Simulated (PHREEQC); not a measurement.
# Brine (model solution)

A solution holds 0.24 mol/kgw MgSO4, 0.0054 mol/kgw SrCl2, 1 mol/kgw LiCl and 0.7 mol/kgw HCl, at 25 °C. Closed to the air; pH follows from the charge balance.

All values are PHREEQC results (ion-association model, phreeqc.dat), not measurements.

This is a speciation only: nothing precipitates in the calculation.

Problem. Estimate the pH, density, ionic strength.

Solution. pH 0.39; density 1.057 g/cm³; ionic strength 2.18 mol/kgw.

Problem. In which forms is S present?

Solution. HSO4- 59 %, MgSO4 18 %, SO4-2 15 %, LiSO4- 7.4 % of the S.

Examples of supersaturated solids here: Celestite. Others may be too. Ionic strength above about 0.7 mol/kgw puts this run outside the model's range. Species that the database lacks are ignored.
